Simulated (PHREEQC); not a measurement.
PHREEQC input (Pitzer model, pitzer.dat):

```
SOLUTION 1
  temp 40
  units mol/kgw
  pH 7 charge
  Na 0.02212
  B 0.00024
  Si 5.8e-07
END
```

Output (species under 1e-10 mol/kgw left out):

```
Initial solution 1.

-----------------------------Solution composition------------------------------

	Elements           Molality       Moles

	B                 2.400e-04   2.400e-04
	Na                2.212e-02   2.212e-02
	Si                5.800e-07   5.800e-07

----------------------------Description of solution----------------------------

                                       pH  =  11.809      Charge balance
                                       pe  =   4.000
    Specific Conductance (µS/cm,  40°C)  = 6691
                        Density (g/cm³)  =   0.99320
                               Volume (L)  =   1.00776
                        Activity of water  =   0.999
                 Ionic strength (mol/kgw)  =   2.212e-02
                       Mass of water (kg)  =   1.000e+00
                 Total alkalinity (eq/kg)  =   2.212e-02
                       Temperature (°C)  =  40.00
                  Electrical balance (eq)  =  -1.836e-12
 Percent error, 100*(Cat-|An|)/(Cat+|An|)  =  -0.00
                               Iterations  =  14
                         Gamma iterations  =   3
                      Osmotic coefficient  =   0.95550
                         Density of water  =   0.99221
                                  Total H  = 1.110353e+02
                                  Total O  = 5.552906e+01

----------------------------Distribution of species----------------------------

                                                    MacInnes  MacInnes
                                MacInnes       Log       Log       Log    mole V
   Species          Molality    Activity  Molality  Activity     Gamma  cm³/mol

   OH-             2.188e-02   1.886e-02    -1.660    -1.725    -0.065     -3.64
   H2O             5.551e+01   9.992e-01     1.744    -0.000     0.000     18.16
B             2.400e-04
   B(OH)4-         2.394e-04   2.039e-04    -3.621    -3.691    -0.070     (0)
   B(OH)3          5.512e-07   5.488e-07    -6.259    -6.261    -0.002     40.18
Na            2.212e-02
   Na+             2.212e-02   1.910e-02    -1.655    -1.719    -0.064     -0.67
Si            5.800e-07
   H3SiO4-         4.891e-07   4.159e-07    -6.311    -6.381    -0.070     28.27
   H2SiO4-2        8.816e-08   4.456e-08    -7.055    -7.351    -0.296     (0)
   H4SiO4          2.717e-09   2.723e-09    -8.566    -8.565     0.001     51.03

------------------------------Saturation indices-------------------------------

  Phase               SI** log IAP   log K(313 K,   1 atm)

  Borax           -17.33     -4.86   12.46  Na2(B4O5(OH)4):8H2O
  Boric_acid,s     -6.23     -6.26   -0.03  B(OH)3
  Chalcedony       -5.18     -8.56   -3.38  SiO2
  H2O(g)           -1.14     -0.00    1.14  H2O
  NaB5O8:5H2O     -27.11    -21.21    5.89  NaB5O8:5H2O
  NaBO2:4H2O       -5.74      3.83    9.57  NaBO2:4H2O
  Quartz           -4.79     -8.56   -3.77  SiO2
  SiO2(a)          -6.03     -8.56   -2.54  SiO2

**For a gas, SI = log10(fugacity). Fugacity = pressure * phi / 1 atm.
  For ideal gases, phi = 1.
```

This is a speciation only: nothing precipitates in the calculation. Away from 25 °C the constants follow the database's enthalpies or fits; those with neither stay at their 25 °C values. Rows of some solids may be left out of the saturation table. The pe isn't typed and stays at its default of 4, so the indices of metals, sulfur and redox gases mean little. Solids whose constants lack an enthalpy keep their 25 °C log K in the table.
